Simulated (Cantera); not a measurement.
Input (Python, Cantera):

```python
import numpy as np
import cantera as ct

gas = ct.Solution("gri30.yaml")
gas.TPX = 1625, 40000, {'C2H4': 1, 'O2': 1.88, 'N2': 7.05}
reactor = ct.IdealGasReactor(gas, energy="on", clone=False)
net = ct.ReactorNet([reactor])
net.rtol, net.atol = 1e-08, 1e-16
show = ['C2H4', 'O2', 'NO2', 'CH2', 'CH4', 'NO', 'OH']
times = np.geomspace(5e-06, 8, 10)

steps = ct.SolutionArray(gas, extra=["t"])
rows = []
print(f"{'t/s':>10s}{'T/K':>9s}{'P/Pa':>11s}" + "".join(f"{s:>11s}" for s in show))
for t in times:
    while net.time < t:
        t_next = net.step()
        steps.append(gas.state, t=t_next)
    rows.append([np.interp(t, steps.t, y) for y in (steps.T, steps.P, *steps(*show).X.T)])
    print(f"{t:10.3e}{rows[-1][0]:9.1f}{rows[-1][1]:11.4g}" + "".join(f"{x:11.3e}" for x in rows[-1][2:]))
rate = np.gradient(steps.T, steps.t)
print("integrator steps:", len(steps.t))
if steps.T.max() > steps.T[0] + 200:
    print(f"time of steepest temperature rise: {steps.t[rate.argmax()]:.4e} s")
gas.TPX = 1625, 40000, {'C2H4': 1, 'O2': 1.88, 'N2': 7.05}
gas.equilibrate("UV")
print(f"equilibrium (UV): T = {gas.T:.1f} K  " + "  ".join(f"{s} {gas[s].X[0]:.3e}" for s in show))
```

Output:

```
       t/s      T/K       P/Pa       C2H4         O2        NO2        CH2        CH4         NO         OH
 5.000e-06   1624.9      4e+04  1.007e-01  1.893e-01  2.320e-21  1.313e-11  2.027e-09  1.572e-15  2.999e-08
 2.445e-05   1625.4  4.003e+04  9.997e-02  1.887e-01  4.617e-15  9.493e-08  5.110e-06  2.652e-12  2.609e-05
 1.196e-04   3075.9  8.801e+04  4.660e-20  4.581e-03  1.682e-07  4.995e-12  2.966e-13  1.792e-03  1.984e-02
 5.848e-04   3003.7  8.629e+04  1.853e-20  4.608e-03  4.287e-07  2.646e-12  1.506e-13  5.404e-03  1.940e-02
 2.860e-03   3001.6  8.623e+04  1.884e-20  4.507e-03  4.836e-07  2.637e-12  1.526e-13  6.163e-03  1.921e-02
 1.399e-02   3001.6  8.623e+04  1.884e-20  4.507e-03  4.836e-07  2.637e-12  1.526e-13  6.163e-03  1.921e-02
 6.840e-02   3001.6  8.623e+04  1.884e-20  4.507e-03  4.836e-07  2.637e-12  1.526e-13  6.163e-03  1.921e-02
 3.345e-01   3001.6  8.623e+04  1.884e-20  4.507e-03  4.836e-07  2.637e-12  1.526e-13  6.163e-03  1.921e-02
 1.636e+00   3001.6  8.623e+04  1.884e-20  4.507e-03  4.836e-07  2.637e-12  1.526e-13  6.163e-03  1.921e-02
 8.000e+00   3001.6  8.623e+04  1.884e-20  4.507e-03  4.836e-07  2.637e-12  1.526e-13  6.163e-03  1.921e-02
integrator steps: 1559
time of steepest temperature rise: 4.4028e-05 s
equilibrium (UV): T = 3001.6 K  C2H4 1.996e-20  O2 4.507e-03  NO2 4.836e-07  CH2 2.696e-12  CH4 1.890e-13  NO 6.163e-03  OH 1.921e-02
```

Cantera simulation using GRI-Mech 3.0 (53 species, 325 reactions); the numbers are that mechanism's predictions, not measurements. GRI-Mech 3.0 was tuned for natural gas; its chemistry of ethylene as a main component is partial and can be far from experiment. Above 3000 K some thermodynamic fits are extrapolated.
